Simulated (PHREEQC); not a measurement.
PHREEQC input (ion-association model, phreeqc.dat):

```
SOLUTION 1
  temp 45
  units mmol/kgw
  pH 7 charge
  C(4) 46
  N(-3) 46
END
```

Output (species under 1e-10 mol/kgw left out):

```
Initial solution 1.

-----------------------------Solution composition------------------------------

	Elements           Molality       Moles

	C(4)              4.600e-02   4.600e-02
	N(-3)             4.600e-02   4.600e-02

----------------------------Description of solution----------------------------

                                       pH  =   7.472      Charge balance
                                       pe  =   4.000
    Specific Conductance (µS/cm,  45°C)  = 6781
                        Density (g/cm³)  =   0.99173
                               Volume (L)  =   1.01196
                        Activity of water  =   0.998
                 Ionic strength (mol/kgw)  =   4.394e-02
                       Mass of water (kg)  =   1.000e+00
                 Total alkalinity (eq/kg)  =   4.600e-02
                       Total CO2 (mol/kg)  =   4.600e-02
                       Temperature (°C)  =  45.00
                  Electrical balance (eq)  =   1.091e-12
 Percent error, 100*(Cat-|An|)/(Cat+|An|)  =   0.00
                               Iterations  =   4
                                  Total H  = 1.112377e+02
                                  Total O  = 5.564187e+01

----------------------------Distribution of species----------------------------

                                               Log       Log       Log    mole V
   Species          Molality    Activity  Molality  Activity     Gamma  cm³/mol

   OH-             1.467e-06   1.195e-06    -5.834    -5.923    -0.089     -3.52
   H+              3.945e-08   3.372e-08    -7.404    -7.472    -0.068      0.00
   H2O             5.551e+01   9.984e-01     1.744    -0.001     0.000     18.19
C(4)          4.600e-02
   HCO3-           4.350e-02   3.613e-02    -1.361    -1.442    -0.081     25.89
   CO2             2.352e-03   2.376e-03    -2.629    -2.624     0.004     35.41
   CO3-2           1.435e-04   6.827e-05    -3.843    -4.166    -0.323     -4.24
   (CO2)2          1.848e-07   1.867e-07    -6.733    -6.729     0.004     70.81
N(-3)         4.600e-02
   NH4+            4.379e-02   3.523e-02    -1.359    -1.453    -0.095     18.44
   NH3             2.207e-03   2.230e-03    -2.656    -2.652     0.004     24.85

------------------------------Saturation indices-------------------------------

  Phase               SI** log IAP   log K(318 K,   1 atm)

  CO2(g)           -0.95     -2.62   -1.67  CO2
  H2(g)           -23.04    -26.18   -3.13  H2
  H2O(g)           -1.03     -0.00    1.03  H2O
  NH3(g)           -4.06     -2.65    1.41  NH3
  O2(g)           -30.97    -33.98   -3.01  O2

**For a gas, SI = log10(fugacity). Fugacity = pressure * phi / 1 atm.
  For ideal gases, phi = 1.
```

Precipitation was switched off in this run. Carbamate, which ammonia and carbonate form, is missing from the database. At this temperature some constants are extrapolated from 25 °C, and those without enthalpy data are left unchanged. Rows of some solids may be left out of the saturation table. The pe isn't typed and stays at its default of 4, so the indices of metals, sulfur and redox gases mean little. Solids whose constants lack an enthalpy keep their 25 °C log K in the table.
